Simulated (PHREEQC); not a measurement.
Part of a PHREEQC output (ion-association model, phreeqc.dat) (species under 1e-09 mol/kgw left out):

```
Initial solution 1.

-----------------------------Solution composition------------------------------

	Elements           Molality       Moles

	C(4)              2.300e-02   2.300e-02
	Cl                2.535e-03   2.535e-03
	N(-3)             2.500e-03   2.500e-03
	Na                4.604e-02   4.604e-02

----------------------------Description of solution----------------------------

                                       pH  =  10.773      Charge balance
                                       pe  =   4.000
    Specific Conductance (µS/cm,  24°C)  = 3789
                        Density (g/cm³)  =   0.99982
                               Volume (L)  =   1.00277
                        Activity of water  =   0.999
                 Ionic strength (mol/kgw)  =   5.603e-02
                       Mass of water (kg)  =   1.000e+00
                 Total alkalinity (eq/kg)  =   4.600e-02
                       Total CO2 (mol/kg)  =   2.300e-02
                       Temperature (°C)  =  24.00
                  Electrical balance (eq)  =  -5.270e-14
 Percent error, 100*(Cat-|An|)/(Cat+|An|)  =  -0.00
                               Iterations  =   8
                                  Total H  = 1.110238e+02
                                  Total O  = 5.557591e+01

----------------------------Distribution of species----------------------------

                                               Log       Log       Log    mole V
   Species          Molality    Activity  Molality  Activity     Gamma  cm³/mol

   OH-             6.909e-04   5.555e-04    -3.161    -3.255    -0.095     -3.89
   H2O             5.551e+01   9.988e-01     1.744    -0.001     0.000     18.06
C(4)          2.300e-02
   CO3-2           1.493e-02   6.829e-03    -1.826    -2.166    -0.340     -4.55
   NaCO3-          4.980e-03   4.058e-03    -2.303    -2.392    -0.089     -0.67
   HCO3-           3.046e-03   2.505e-03    -2.516    -2.601    -0.085     24.93
   NaHCO3          4.696e-05   4.757e-05    -4.328    -4.323     0.006      1.80
   CO2             9.504e-08   9.627e-08    -7.022    -7.016     0.006     34.38
Cl            2.535e-03
   Cl-             2.535e-03   2.046e-03    -2.596    -2.689    -0.093     18.24
N(-3)         2.500e-03
   NH3             2.403e-03   2.434e-03    -2.619    -2.614     0.006     24.38
   NH4+            9.749e-05   7.728e-05    -4.011    -4.112    -0.101     18.09
Na            4.604e-02
   Na+             4.101e-02   3.357e-02    -1.387    -1.474    -0.087     -1.25
   NaCO3-          4.980e-03   4.058e-03    -2.303    -2.392    -0.089     -0.67
   NaHCO3          4.696e-05   4.757e-05    -4.328    -4.323     0.006      1.80

------------------------------Saturation indices-------------------------------

  Phase               SI** log IAP   log K(297 K,   1 atm)

  CO2(g)           -5.56     -7.02   -1.46  CO2
  H2(g)           -29.59    -32.69   -3.10  H2
  H2O(g)           -1.53     -0.00    1.53  H2O
  Halite           -5.73     -4.16    1.57  NaCl
  NH3(g)           -4.43     -2.61    1.82  NH3
  O2(g)           -24.44    -27.32   -2.89  O2

**For a gas, SI = log10(fugacity). Fugacity = pressure * phi / 1 atm.
  For ideal gases, phi = 1.
```

Task: What share of the N does its main species hold, and what mean charge does dissolved N carry?

Result: NH3 holds 96 % of the N; over all its species the charge per N is 0.04.

No solid was allowed to form. Rows of some solids may be left out of the saturation table. The pe isn't typed and stays at its default of 4, so the indices of metals, sulfur and redox gases mean little.
